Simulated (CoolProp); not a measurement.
A single-stage vapour-compression cycle with the fluid: evaporating at 328.15 K (dew point), condensing at 368.15 K (bubble point), superheat 5 K, subcooling 5 K, compressor efficiency 0.8, no pressure losses. The same conditions are run with several fluids, on thermodynamics alone (safety and materials aside).

Model: reference Helmholtz-energy equation of state of each fluid (trans-2-butene: Lemmon 2005; the fluoroketone C6F12O (FK-5-1-12): McLinden 2015; R1234ze(E): Thol 2016; R236EA: Rui 2013; chlorine: Thol 2021; diethyl ether: Thol 2014), in CoolProp.

```tsv
fluid	cooling COP	pressure ratio	discharge temperature (K)	refrigerating effect (kJ/kg)	volumetric capacity (kJ/m³)
trans-2-butene	5.44	2.48	373.4	264	3350
the fluoroketone C6F12O (FK-5-1-12)	4.73	3.18	368.2	50.4	767
R1234ze(E)	4.49	2.42	376.2	89.3	5280
R236EA	5.08	2.69	368.1	95.0	3150
chlorine	5.30	2.20	416.9	186	9230
diethyl ether	5.60	2.92	368.1	260	1490
```

The compression ends wet for: the fluoroketone C6F12O (FK-5-1-12); R236EA; diethyl ether.
